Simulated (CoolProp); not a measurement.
The fluid at 298.15 K and 6.01 MPa is throttled through a valve to 0.995 MPa with no heat exchange. The same conditions are run with several fluids, on thermodynamics alone (safety and materials aside).

Model: reference Helmholtz-energy equation of state of each fluid (c-C4F8 (RC318): Platzer 1990; n-perfluorohexane: Gao 2022; propane: Lemmon 2009; decamethylcyclopentasiloxane (D5): Thol 2019; R1234yf: Lemmon 2022), in CoolProp. The equations of Platzer and Polt are older, rougher fits.

Q: Rank c-C4F8 (RC318), n-perfluorohexane, propane, decamethylcyclopentasiloxane (D5), R1234yf by temperature change (K), highest first.

A: decamethylcyclopentasiloxane (D5) (+2.1), n-perfluorohexane (+1.5), c-C4F8 (RC318) (+0.8), propane (+0.4), R1234yf (+0.3)

| fluid | final density (kg/m³) |
|---|---|
| c-C4F8 (RC318) | 1500 |
| n-perfluorohexane | 1680 |
| propane | 492 |
| decamethylcyclopentasiloxane (D5) | 953 |
| R1234yf | 1090 |
